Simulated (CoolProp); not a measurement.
The fluid at 254.92 K and 18.4 MPa is throttled through a valve to 11.7 MPa with no heat exchange. The same conditions are run with several fluids, on thermodynamics alone (safety and materials aside).

Computed with CoolProp (reference Helmholtz-energy equation of state of each fluid (R124: de Vries 1995; n-pentane: Thol 2019; R142b: Lemmon 2006; 1-butene: Lemmon 2005; sulfur hexafluoride: Guder 2009)).

### Question
Rank R124, n-pentane, R142b, 1-butene, sulfur hexafluoride by temperature change (K), highest first.

### Answer
n-pentane (+3.2), 1-butene (+3.0), R142b (+2.7), R124 (+2.4), sulfur hexafluoride (+1.6)

```tsv
fluid	final density (kg/m³)
R124	1520
n-pentane	670
R142b	1230
1-butene	648
sulfur hexafluoride	1750
```
